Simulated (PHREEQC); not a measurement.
Part of a PHREEQC output (ion-association model, wateq4f.dat) (species under 1e-09 mol/kgw left out):

```
Initial solution 1.

-----------------------------Solution composition------------------------------

	Elements           Molality       Moles

	F                 2.025e-01   2.025e-01
	Si                1.300e-03   1.300e-03
	Tma               1.900e-01   1.900e-01

----------------------------Description of solution----------------------------

                                       pH  =   4.658      Charge balance
                                       pe  =   4.000
                        Activity of water  =   0.993
                 Ionic strength (mol/kgw)  =   1.913e-01
                       Mass of water (kg)  =   1.000e+00
                 Total alkalinity (eq/kg)  =  -1.250e-02
                       Temperature (°C)  =  25.00
                  Electrical balance (eq)  =   1.510e-13
 Percent error, 100*(Cat-|An|)/(Cat+|An|)  =   0.00
                               Iterations  =  12
                                  Total H  = 1.110197e+02
                                  Total O  = 5.550622e+01

----------------------------Distribution of species----------------------------

                                               Log       Log       Log    mole V
   Species          Molality    Activity  Molality  Activity     Gamma  cm³/mol

   H+              2.747e-05   2.196e-05    -4.561    -4.658    -0.097      0.00
   H2O             5.551e+01   9.935e-01     1.744    -0.003     0.000     18.07
F             2.025e-01
   F-              1.844e-01   1.310e-01    -0.734    -0.883    -0.148     (0)
   HF              4.128e-03   4.314e-03    -2.384    -2.365     0.019     (0)
   HF2-            3.052e-03   2.168e-03    -2.515    -2.664    -0.148     (0)
   SiF6-2          1.300e-03   3.932e-04    -2.886    -3.405    -0.519     (0)
   H2F2            4.641e-05   4.850e-05    -4.333    -4.314     0.019     (0)
Si            1.300e-03
   SiF6-2          1.300e-03   3.932e-04    -2.886    -3.405    -0.519     (0)
Tma           1.900e-01
   Tma+            1.900e-01   1.371e-01    -0.721    -0.863    -0.142     (0)

------------------------------Saturation indices-------------------------------

  Phase               SI** log IAP   log K(298 K,   1 atm)

  Chalcedony       -6.11     -9.66   -3.55  SiO2
  Cristobalite     -6.07     -9.66   -3.59  SiO2
  H2(g)           -17.32    -20.47   -3.15  H2
  H2O(g)           -1.51     -0.00    1.51  H2O
  O2(g)           -48.56    -51.45   -2.89  O2
  Quartz           -5.68     -9.66   -3.98  SiO2
  Silicagel        -6.64     -9.66   -3.02  SiO2
  SiO2(a)          -6.95     -9.66   -2.71  SiO2

**For a gas, SI = log10(fugacity). Fugacity = pressure * phi / 1 atm.
  For ideal gases, phi = 1.
```

**Question.** What share of the F does its main species hold, and what mean charge does dissolved F carry?

**Answer.** F- holds 91 % of the F; over all its species the charge per F is -0.94.

Precipitation was switched off in this run. Complexes and solids missing from the database can't appear. (CH3)4N+ isn't in the database: it is added as a free cation with an ion size of 4 Å. SiF6-2 is the database's only silicon fluoride. Rows of some solids may be left out of the saturation table. The pe isn't typed and stays at its default of 4, so the indices of metals, sulfur and redox gases mean little.
